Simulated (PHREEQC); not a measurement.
PHREEQC input (ion-association model, wateq4f.dat):

```
SOLUTION 1
  temp 20
  units mol/kgw
  pH 7 charge
  N(5) 0.011
  S(6) 0.08013
  Cu(2) 0.08
  Mn(2) 0.00013
END
```

Output (species under 1e-10 mol/kgw left out):

```
Initial solution 1.

-----------------------------Solution composition------------------------------

	Elements           Molality       Moles

	Cu(2)             8.000e-02   8.000e-02
	Mn(2)             1.300e-04   1.300e-04
	N(5)              1.100e-02   1.100e-02
	S(6)              8.013e-02   8.013e-02

----------------------------Description of solution----------------------------

                                       pH  =   2.385      Charge balance
                                       pe  =   4.000
                        Activity of water  =   0.998
                 Ionic strength (mol/kgw)  =   1.798e-01
                       Mass of water (kg)  =   1.000e+00
                 Total alkalinity (eq/kg)  =  -1.100e-02
                       Temperature (°C)  =  20.00
                  Electrical balance (eq)  =  -8.122e-11
 Percent error, 100*(Cat-|An|)/(Cat+|An|)  =  -0.00
                               Iterations  =   8
                                  Total H  = 1.110234e+02
                                  Total O  = 5.585974e+01

----------------------------Distribution of species----------------------------

                                               Log       Log       Log    mole V
   Species          Molality    Activity  Molality  Activity     Gamma  cm³/mol

   H+              5.129e-03   4.119e-03    -2.290    -2.385    -0.095      0.00
   H2O             5.551e+01   9.976e-01     1.744    -0.001     0.000     18.05
Cu(2)         8.000e-02
   Cu+2            4.506e-02   1.534e-02    -1.346    -1.814    -0.468     (0)
   CuSO4           3.494e-02   3.642e-02    -1.457    -1.439     0.018     (0)
   CuOH+           5.105e-08   3.717e-08    -7.292    -7.430    -0.138     (0)
   Cu2(OH)2+2      1.136e-09   3.648e-10    -8.945    -9.438    -0.493     (0)
Mn(2)         1.300e-04
   Mn+2            7.951e-05   2.708e-05    -4.100    -4.567    -0.468     (0)
   MnSO4           5.048e-05   5.262e-05    -4.297    -4.279     0.018     (0)
   Mn(NO3)2        6.305e-09   6.571e-09    -8.200    -8.182     0.018     (0)
N(5)          1.100e-02
   NO3-            1.100e-02   7.763e-03    -1.959    -2.110    -0.151     (0)
   Mn(NO3)2        6.305e-09   6.571e-09    -8.200    -8.182     0.018     (0)
S(6)          8.013e-02
   SO4-2           3.926e-02   1.204e-02    -1.406    -1.919    -0.513     (0)
   CuSO4           3.494e-02   3.642e-02    -1.457    -1.439     0.018     (0)
   HSO4-           5.871e-03   4.333e-03    -2.231    -2.363    -0.132     (0)
   MnSO4           5.048e-05   5.262e-05    -4.297    -4.279     0.018     (0)

------------------------------Saturation indices-------------------------------

  Phase               SI** log IAP   log K(293 K,   1 atm)

  Antlerite        -6.11      2.18    8.29  Cu3(OH)4SO4
  Birnessite      -30.63     12.97   43.60  MnO2
  Brochantite     -10.21      5.13   15.34  Cu4(OH)6SO4
  Chalcanthite     -1.08     -3.74   -2.66  CuSO4:5H2O
  Cu(OH)2          -5.88      2.95    8.83  Cu(OH)2
  Cu2(OH)3NO3      -8.04      1.41    9.46  Cu2(OH)3NO3
  CuOCuSO4        -12.75     -0.78   11.97  CuO:CuSO4
  CuSO4            -6.97     -3.73    3.24  CuSO4
  H2(g)           -12.77    -15.90   -3.13  H2
  H2O(g)           -1.64     -0.00    1.64  H2O
  Hausmannite     -48.91     13.38   62.29  Mn3O4
  Langite         -12.16      5.13   17.29  Cu4(OH)6SO4:H2O
  Manganite       -18.75      6.59   25.34  MnOOH
  MnSO4            -9.35     -6.49    2.86  MnSO4
  Nsutite         -29.59     12.97   42.56  MnO2
  O2(g)           -59.37    -62.23   -2.85  O2
  Pyrochroite     -15.00      0.20   15.20  Mn(OH)2
  Pyrolusite      -29.22     12.97   42.19  MnO2
  Tenorite         -4.86      2.96    7.81  CuO

**For a gas, SI = log10(fugacity). Fugacity = pressure * phi / 1 atm.
  For ideal gases, phi = 1.
```

No solid was allowed to form. Rows of some solids may be left out of the saturation table. The pe isn't typed and stays at its default of 4, so the indices of metals, sulfur and redox gases mean little.
